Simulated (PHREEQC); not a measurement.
Part of a PHREEQC output (ion-association model, phreeqc.dat) (species under 1e-09 mol/kgw left out):

```
Initial solution 1.

-----------------------------Solution composition------------------------------

	Elements           Molality       Moles

	B                 2.800e-04   2.800e-04
	C(4)              8.600e-04   8.600e-04
	Na                2.830e-03   2.830e-03
	P                 9.700e-04   9.700e-04

----------------------------Description of solution----------------------------

                                       pH  =   8.332      Charge balance
                                       pe  =   4.000
    Specific Conductance (µS/cm,  55°C)  = 464
                        Density (g/cm³)  =   0.98588
                               Volume (L)  =   1.01456
                        Activity of water  =   1.000
                 Ionic strength (mol/kgw)  =   3.757e-03
                       Mass of water (kg)  =   1.000e+00
                 Total alkalinity (eq/kg)  =   1.860e-03
                       Total CO2 (mol/kg)  =   8.600e-04
                       Temperature (°C)  =  55.00
                  Electrical balance (eq)  =   6.894e-18
 Percent error, 100*(Cat-|An|)/(Cat+|An|)  =   0.00
                               Iterations  =   7
                                  Total H  = 1.110151e+02
                                  Total O  = 5.551353e+01

----------------------------Distribution of species----------------------------

                                               Log       Log       Log    mole V
   Species          Molality    Activity  Molality  Activity     Gamma  cm³/mol

   OH-             1.688e-05   1.572e-05    -4.773    -4.804    -0.031     -3.82
   H+              4.966e-09   4.657e-09    -8.304    -8.332    -0.028      0.00
   H2O             5.551e+01   9.999e-01     1.744    -0.000     0.000     18.28
B             2.800e-04
   H3BO3           2.298e-04   2.300e-04    -3.639    -3.638     0.000     40.88
   H2BO3-          5.016e-05   4.675e-05    -4.300    -4.330    -0.031     (0)
C(4)          8.600e-04
   HCO3-           8.343e-04   7.789e-04    -3.079    -3.109    -0.030     25.80
   CO3-2           1.533e-05   1.165e-05    -4.814    -4.934    -0.119     -5.53
   CO2             7.005e-06   7.011e-06    -5.155    -5.154     0.000     35.92
   NaCO3-          2.423e-06   2.258e-06    -5.616    -5.646    -0.031      0.03
   NaHCO3          9.875e-07   9.883e-07    -6.005    -6.005     0.000      1.80
Na            2.830e-03
   Na+             2.823e-03   2.633e-03    -2.549    -2.580    -0.030     -0.35
   NaHPO4-         3.828e-06   3.574e-06    -5.417    -5.447    -0.030     33.01
   NaCO3-          2.423e-06   2.258e-06    -5.616    -5.646    -0.031      0.03
   NaHCO3          9.875e-07   9.883e-07    -6.005    -6.005     0.000      1.80
P             9.700e-04
   HPO4-2          9.180e-04   6.961e-04    -3.037    -3.157    -0.120      5.22
   H2PO4-          4.800e-05   4.481e-05    -4.319    -4.349    -0.030     32.39
   NaHPO4-         3.828e-06   3.574e-06    -5.417    -5.447    -0.030     33.01
   PO4-3           2.191e-07   1.162e-07    -6.659    -6.935    -0.275    -26.39

------------------------------Saturation indices-------------------------------

  Phase               SI** log IAP   log K(328 K,   1 atm)

  CO2(g)           -3.41     -5.15   -1.75  CO2
  H2(g)           -24.79    -27.93   -3.14  H2
  H2O(g)           -0.81     -0.00    0.81  H2O
  O2(g)           -24.67    -27.72   -3.05  O2

**For a gas, SI = log10(fugacity). Fugacity = pressure * phi / 1 atm.
  For ideal gases, phi = 1.
```

Question: What share of the B does its main species hold, and what mean charge does dissolved B carry?

Answer: H3BO3 holds 82 % of the B; over all its species the charge per B is -0.18.

This is a speciation only: nothing precipitates in the calculation. Constants without temperature data keep their 25 °C values here. Rows of some solids may be left out of the saturation table. The pe isn't typed and stays at its default of 4, so the indices of metals, sulfur and redox gases mean little. Solids whose constants lack an enthalpy keep their 25 °C log K in the table.
